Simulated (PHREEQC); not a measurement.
Predominance of Mn at 25 °C: total Mn 7e-07 mol/kgw, Cl 0.0078, Br 0.0028, in an inert sodium salt; pH is set by adding NaOH or an inert acid, and the ionic strength runs from 0.042 to 0.18 mol/kgw over the map. No CO2 enters from the air. The second axis is pe, inside the stability field of water, with full redox equilibrium. Only these solids could form: Pyrochroite, Pyrolusite, Manganite, Hausmannite, Bixbyite.  Each point names the form that holds most of the Mn.

Model: ion-association model, wateq4f.dat, run in PHREEQC.

### Question
At pe = -7, how does the predominant form change with pH (grid from 8 to 13, step 1)?

### Answer
Mn+2 at pH 8 to 10; MnOH+ at pH 11; Pyrochroite (solid) at pH 12 to 13.

### Question
At pe = 0.5, how does the predominant form change with pH (grid from 1 to 13, step 1)?

### Answer
Mn+2 at pH 1 to 10; Hausmannite (solid) at pH 11 to 13.

Phases and species missing from the database can't appear, and slow reactions may keep a real system off this map.  Bromine and chlorine redox is not in the database.
